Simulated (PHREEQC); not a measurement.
Synthetic water in mg/L, 25 °C, pH 6.67, pe 1.1: Na 0.0287; K 0.019; Ca 0.00976; Mg 0.00337; Cl 0.00862; S(6) as SO4 0.0699; Alkalinity as HCO3 0.05; Sr 0.00309; Zn 0.00293; Ba 0.00033; Si as SiO2 0.000726; Mn(2) 0.00298.

Na is adjusted to close the charge balance.
Valence states are taken as typed.

The numbers come from PHREEQC with the ion-association model, wateq4f.dat.

Each row changes one thing in this solution. No solid was allowed to form.

```csv
case,ionic strength (mol/kgw),HCO3- (mol/kgw),CO2 (mol/kgw),ZnOH+ (mol/kgw),CO3-2 (mol/kgw),CaSO4 (mol/kgw),SI of Quartz (SiO2),SI of Barite (BaSO4)
as made,3.98e-6,9.86e-7,4.73e-7,2.27e-10,2.18e-10,3.47e-11,-3.94,-4.80
temperature from 25 to 30 °C at the same typed pH,3.98e-6,9.65e-7,4.38e-7,3.29e-10,2.34e-10,3.63e-11,-4.01,(withheld)
pH from 6.67 to 6.17 at the same alkalinity,4.44e-6,1.48e-6,2.25e-6,7.20e-11,1.04e-10,3.46e-11,-3.94,-4.80
K from 0.019 to 0.0095 mg/L,3.98e-6,9.86e-7,4.73e-7,2.27e-10,2.18e-10,3.47e-11,-3.94,-4.80
all concentrations times 4 at the same typed pH,1.53e-5,(withheld),1.65e-6,9.00e-10,7.65e-10,5.45e-10,-3.34,-3.60
```

### Question
Complete the blanks.

### Answer

- temperature from 25 to 30 °C at the same typed pH, SI of Barite (BaSO4): -4.87
- all concentrations times 4 at the same typed pH, HCO3- (mol/kgw): 3.44e-6
